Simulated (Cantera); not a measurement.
Cantera run:

```python
import numpy as np
import cantera as ct

gas_names = """
    O2 F2
""".split()
cond_names = """
    Ba(L) BaF2(L) BaO(s)
""".split()


# ... load() reads the species with a 1 bar reference pressure and builds the phases ...
species = {s.name: s for s in load("nasa_gas.yaml", gas_names) + load("nasa_condensed.yaml", cond_names)}
T = 1650
g = {n: (s.thermo.h(T) - T * s.thermo.s(T)) / (ct.gas_constant * T * np.log(10)) for n, s in species.items()}
valid = cond_names  # the entries whose range holds T


def stable(la, lb):
    # potentials (over RT ln 10) of the two non-metals from log10 p(O2) and log10 p(F2) in bar
    mu = {}
    mu["O"] = (g["O2"] + la) / 2
    mu["F"] = (g["F2"] + lb) / 2
    cost = {}
    for n in valid:
        c = species[n].composition
        cost[n] = (g[n] - sum(c.get(e, 0) * m for e, m in mu.items())) / c["Ba"]
    return min(cost, key=cost.get)


results = []
for lb in [1, -0.4, -1.9, -3.3, -4.7, -6.1, -7.6, -9, -10.4, -11.9, -13.3, -14.7, -16.1, -17.6, -19]:
    row = [stable(la, lb) for la in [-9, -8.6, -8.1, -7.6, -7.2, -6.8, -6.3, -5.8, -5.4, -5, -4.5, -4, -3.6, -3.1, -2.7, -2.2, -1.8, -1.3, -0.9, -0.4, 0]]
    results.append(row)
    print(f"{lb:6.1f}  " + " ".join(f"{valid.index(n):x}" for n in row))
print("key: " + ", ".join(f"{i:x} {n}" for i, n in enumerate(valid)))
```

Output:

```
   1.0  1 1 1 1 1 1 1 1 1 1 1 1 1 1 1 1 1 1 1 1 1
  -0.4  1 1 1 1 1 1 1 1 1 1 1 1 1 1 1 1 1 1 1 1 1
  -1.9  1 1 1 1 1 1 1 1 1 1 1 1 1 1 1 1 1 1 1 1 1
  -3.3  1 1 1 1 1 1 1 1 1 1 1 1 1 1 1 1 1 1 1 1 1
  -4.7  1 1 1 1 1 1 1 1 1 1 1 1 1 1 1 1 1 1 1 1 1
  -6.1  1 1 1 1 1 1 1 1 1 1 1 1 1 1 1 1 1 1 1 1 1
  -7.6  1 1 1 1 1 1 1 1 1 1 1 1 1 1 1 1 1 1 1 1 1
  -9.0  1 1 1 1 1 1 1 1 1 1 1 1 1 1 1 1 1 1 1 1 1
 -10.4  1 1 1 1 1 1 1 1 1 1 1 1 1 1 1 1 1 1 1 1 1
 -11.9  1 1 1 1 1 1 1 1 1 1 1 1 1 1 1 1 1 1 1 1 1
 -13.3  1 1 1 1 1 1 1 1 1 1 1 1 1 1 1 1 1 1 1 1 1
 -14.7  1 1 1 1 1 1 1 1 1 1 1 1 1 1 1 1 1 1 1 1 1
 -16.1  1 1 1 1 1 1 1 1 1 1 1 1 1 1 1 1 1 1 1 1 1
 -17.6  1 1 1 1 1 1 1 1 1 1 1 1 1 1 1 1 1 1 1 1 2
 -19.0  1 1 1 1 1 1 1 1 1 1 1 1 1 1 2 2 2 2 2 2 2
key: 0 Ba(L), 1 BaF2(L), 2 BaO(s)
```

Source: NASA polynomial tables (part measured, part estimated), evaluated in Cantera. Not in the tables: the peroxide, oxide halides. Part of the grid cannot be reached: there another gas would pass 10 bar, or a non-metal would condense.
